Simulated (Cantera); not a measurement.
Predominance diagram of Mg at 725 K against the partial pressures of O₂ and Br₂ (log10, bar). Source: NASA polynomial tables (part measured, part estimated), evaluated in Cantera. Candidates: Mg(s), MgBr₂(s), MgO(s). Only these pure phases compete in this equilibrium. Not in the tables: oxide halides.

Q: Which phase is stable at these pairs, and which metal-bearing vapour leads over it? (-1.5, -19); (-9.2, -5.2); (-10.7, -2.1); (-25.9, -9.8); (-19.8, -6.7); (-10.7, -9.8); (-10.7, -8.2)

A: 
| log p(O₂) | log p(Br₂) | phase | chief vapour | log p (bar) |
|---|---|---|---|---|
| -1.5 | -19 | MgO(s) | MgBr₂ | -30.7 |
| -9.2 | -5.2 | MgO(s) | MgBr₂ | -13.1 |
| -10.7 | -2.1 | MgO(s) | MgBr₂ | -9.2 |
| -25.9 | -9.8 | MgO(s) | MgBr₂ | -9.3 |
| -19.8 | -6.7 | MgO(s) | MgBr₂ | -9.3 |
| -10.7 | -9.8 | MgO(s) | MgBr₂ | -16.9 |
| -10.7 | -8.2 | MgO(s) | MgBr₂ | -15.3 |
